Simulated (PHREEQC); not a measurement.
Predominance of As at 25 °C: total As 0.0005 mol/kgw, in an inert sodium salt; pH is set by adding NaOH or an inert acid, and the ionic strength runs from 0.0025 to 0.14 mol/kgw over the map. No CO2 enters from the air. The second axis is pe, inside the stability field of water, with full redox equilibrium. Solids allowed: Arsenolite, As_native. Others were left out.  Each point names the form that holds most of the As.

Model: ion-association model, wateq4f.dat, run in PHREEQC.

### Question
Which form predominates at each of these points? (1) pH 13, pe 5 (Eh 0.30 V); (2) pH 1, pe 3.5 (Eh 0.21 V); (3) pH 1, pe 12.5 (Eh 0.74 V); (4) pH 6, pe -1 (Eh -0.06 V); (5) pH 13, pe 3.5 (Eh 0.21 V); (6) pH 1, pe 15.5 (Eh 0.92 V).

### Answer
(1) AsO4-3; (2) H3AsO3 (aq); (3) H3AsO4 (aq); (4) H3AsO3 (aq); (5) AsO4-3; (6) H3AsO4 (aq).

Phases and species missing from the database can't appear, and slow reactions may keep a real system off this map.
